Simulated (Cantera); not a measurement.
An isothermal, constant-pressure homogeneous reactor starts with C₂H₄ : O₂ : N₂ = 0.0034 : 0.0069 : 1 (molar parts), equivalence ratio 1.5, at 1525 K and 10.0 bar. Integrator tolerance rtol = 1e-08.

Detailed kinetics in Cantera: GRI-Mech 3.0 (53 species, 325 reactions). GRI-Mech 3.0 was tuned for natural gas; its chemistry of ethylene as a main component is partial and can be far from experiment.

What does this change do: C2H4 0.0034 to 0.016 parts?


```json
[
 {"quantity": "x(C₂H₄) at 4.00 s", "before": "4.99e-8 (gas-phase equilibrium <1e-12)", "after": "0.000319 (gas-phase equilibrium 4.23e-5)"},
 {"quantity": "x(O₂) at 4.00 s", "before": "2.19e-12 (gas-phase equilibrium 2.14e-12)", "after": "<1e-12 (gas-phase equilibrium <1e-12)"},
 {"quantity": "x(CH₃) at 4.00 s", "before": "9.31e-8 (gas-phase equilibrium <1e-12)", "after": "1.80e-6 (gas-phase equilibrium 6.29e-7)"},
 {"quantity": "x(NO) at 4.00 s", "before": "2.67e-7 (gas-phase equilibrium 4.95e-9)", "after": "1.43e-10 (gas-phase equilibrium <1e-12)"},
 {"quantity": "x(O) at 4.00 s", "before": "2.60e-12 (gas-phase equilibrium 2.63e-12)", "after": "<1e-12 (gas-phase equilibrium <1e-12)"},
 {"quantity": "x(C₂H₆) at 4.00 s", "before": "1.21e-9 (gas-phase equilibrium <1e-12)", "after": "4.79e-7 (gas-phase equilibrium 6.35e-8)"},
 {"quantity": "x(CH₄) at 4.00 s", "before": "2.99e-5 (gas-phase equilibrium 4.46e-12)", "after": "0.00149 (gas-phase equilibrium 0.000597)"}
]
```
GRI-Mech 3.0 stops at C3 and has no aromatics, soot or wall deposition, so with more carbon than oxygen in the feed, carbon stays in small species such as C2H2 where larger ones or solid carbon would form.
